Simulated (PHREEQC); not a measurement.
Part of a PHREEQC output (ion-association model, phreeqc.dat) (species under 1e-09 mol/kgw left out):

```
Initial solution 1.

-----------------------------Solution composition------------------------------

	Elements           Molality       Moles

	Br                1.190e-06   1.190e-06
	Ca                1.170e-03   1.170e-03
	Cl                1.580e-03   1.580e-03
	Cu(2)             5.320e-05   5.320e-05
	K                 1.850e-03   1.850e-03
	Mg                8.920e-04   8.920e-04
	N(5)              2.510e-06   2.510e-06
	Na                3.252e-03   3.252e-03  Charge balance
	S(6)              5.480e-03   5.480e-03

----------------------------Description of solution----------------------------

                                       pH  =   2.640
                                       pe  =  12.600
    Specific Conductance (µS/cm,  25°C)  = 1953
                        Density (g/cm³)  =   0.99774
                               Volume (L)  =   1.00307
                        Activity of water  =   1.000
                 Ionic strength (mol/kgw)  =   1.664e-02
                       Mass of water (kg)  =   1.000e+00
                 Total alkalinity (eq/kg)  =  -3.212e-03
                       Temperature (°C)  =  25.00
                  Electrical balance (eq)  =   1.293e-14
 Percent error, 100*(Cat-|An|)/(Cat+|An|)  =   0.00
                               Iterations  =   8
                                  Total H  = 1.110156e+02
                                  Total O  = 5.552814e+01

----------------------------Distribution of species----------------------------

                                               Log       Log       Log    mole V
   Species          Molality    Activity  Molality  Activity     Gamma  cm³/mol

   H+              2.556e-03   2.291e-03    -2.592    -2.640    -0.048      0.00
   H2O             5.551e+01   9.997e-01     1.744    -0.000     0.000     18.07
Br            1.190e-06
   Br-             1.190e-06   1.040e-06    -5.924    -5.983    -0.058     24.65
Ca            1.170e-03
   Ca+2            9.122e-04   5.567e-04    -3.040    -3.254    -0.214    -17.85
   CaSO4           2.535e-04   2.544e-04    -3.596    -3.594     0.002      7.50
   CaHSO4+         4.356e-06   3.831e-06    -5.361    -5.417    -0.056     (0)
Cl            1.580e-03
   Cl-             1.580e-03   1.386e-03    -2.801    -2.858    -0.057     18.17
   CuCl+           1.052e-07   9.241e-08    -6.978    -7.034    -0.056      0.73
Cu(2)         5.320e-05
   Cu+2            4.015e-05   2.477e-05    -4.396    -4.606    -0.210    -26.33
   CuSO4           1.294e-05   1.299e-05    -4.888    -4.886     0.002     13.09
   CuCl+           1.052e-07   9.241e-08    -6.978    -7.034    -0.056      0.73
K             1.850e-03
   K+              1.817e-03   1.594e-03    -2.741    -2.798    -0.057      9.09
   KSO4-           3.255e-05   2.878e-05    -4.487    -4.541    -0.054     34.20
Mg            8.920e-04
   Mg+2            6.511e-04   4.014e-04    -3.186    -3.396    -0.210    -21.54
   MgSO4           2.409e-04   2.418e-04    -3.618    -3.617     0.002      5.84
N(5)          2.510e-06
   NO3-            2.510e-06   2.194e-06    -5.600    -5.659    -0.058     29.58
Na            3.252e-03
   Na+             3.211e-03   2.830e-03    -2.493    -2.548    -0.055     -1.34
   NaSO4-          4.124e-05   3.646e-05    -4.385    -4.438    -0.054     14.58
S(6)          5.480e-03
   SO4-2           4.244e-03   2.570e-03    -2.372    -2.590    -0.218     14.88
   HSO4-           6.508e-04   5.724e-04    -3.187    -3.242    -0.056     40.37
   CaSO4           2.535e-04   2.544e-04    -3.596    -3.594     0.002      7.50
   MgSO4           2.409e-04   2.418e-04    -3.618    -3.617     0.002      5.84
   NaSO4-          4.124e-05   3.646e-05    -4.385    -4.438    -0.054     14.58
   KSO4-           3.255e-05   2.878e-05    -4.487    -4.541    -0.054     34.20
   CuSO4           1.294e-05   1.299e-05    -4.888    -4.886     0.002     13.09
   CaHSO4+         4.356e-06   3.831e-06    -5.361    -5.417    -0.056     (0)

------------------------------Saturation indices-------------------------------

  Phase               SI** log IAP   log K(298 K,   1 atm)

  Gypsum           -1.26     -5.84   -4.58  CaSO4:2H2O
  H2(g)           -30.53    -33.63   -3.10  H2
  H2O(g)           -1.50     -0.00    1.50  H2O
  Halite           -6.98     -5.41    1.57  NaCl
  O2(g)           -22.23    -25.12   -2.89  O2
  Sylvite          -6.56     -5.66    0.90  KCl

**For a gas, SI = log10(fugacity). Fugacity = pressure * phi / 1 atm.
  For ideal gases, phi = 1.
```

### Question
What share of the Mg does its main species hold, and what mean charge does dissolved Mg carry?

### Answer
Mg+2 holds 73 % of the Mg; over all its species the charge per Mg is 1.46.

No solid was allowed to form. Complexes and solids missing from the database can't appear. Rows of some solids may be left out of the saturation table.
